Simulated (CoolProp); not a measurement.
A single-stage vapour-compression cycle with the fluid: evaporating at 246.15 K (dew point), condensing at 311.15 K (bubble point), superheat 10 K, subcooling 2 K, compressor efficiency 0.9, no pressure losses. The same conditions are run with several fluids, on thermodynamics alone (safety and materials aside).

Model: reference Helmholtz-energy equation of state of each fluid (propane: Lemmon 2009; hydrogen sulfide: Lemmon 2006; CH2F2 (R32): Tillner-Roth 1997; R1234ze(E): Thol 2016; trans-2-butene: Lemmon 2005; propylene: Lemmon 2013), in CoolProp.

```tsv
fluid	cooling COP	pressure ratio	discharge temperature (K)	refrigerating effect (kJ/kg)	volumetric capacity (kJ/m³)
propane	2.48	6.93	335.9	264	1080
hydrogen sulfide	2.48	6.43	420.3	380	[?]
CH2F2 (R32)	2.41	[?]	392.1	250	2030
R1234ze(E)	2.47	10.3	325.6	124	[?]
trans-2-butene	2.70	11.4	[?]	303	246
propylene	2.47	6.64	344.3	[?]	1350
```

Fill in the missing entries.


- hydrogen sulfide, volumetric capacity (kJ/m³): 2740
- CH2F2 (R32), pressure ratio: 7.64
- R1234ze(E), volumetric capacity (kJ/m³): 482
- trans-2-butene, discharge temperature (K): 334.9
- propylene, refrigerating effect (kJ/kg): 272
